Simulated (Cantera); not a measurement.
A closed system holds: 1 mol acetone, 42 mol H₂, at 875 °C and 20000 Pa.

Cantera equilibrium calculation (NASA polynomials, part measured and part estimated; ideal gas, pure solids and liquids). Candidate condensed phases: C, C₆H₆, C₇H₈, C₈H₁₈, H₂O; 110 gas species. The feed counts by its element totals alone. Kinetics and transport are ignored.

Base state: H₂ 0.974, CO 0.0216, CH₄ 0.00451, H₂O 0.000202 (mole fractions); condensed: C(graphite).

What changes in the equilibrium state with this change: acetone replaced by CH₃OH?


```
species             before     after
----------------  --------  --------
H₂                   0.974     0.977
CO                  0.0216    0.0213
CH₄                0.00451  0.000960
H₂O               0.000202  0.000943
CO₂                3.80e-6   1.74e-5
C(graphite), mol      1.80         0
```
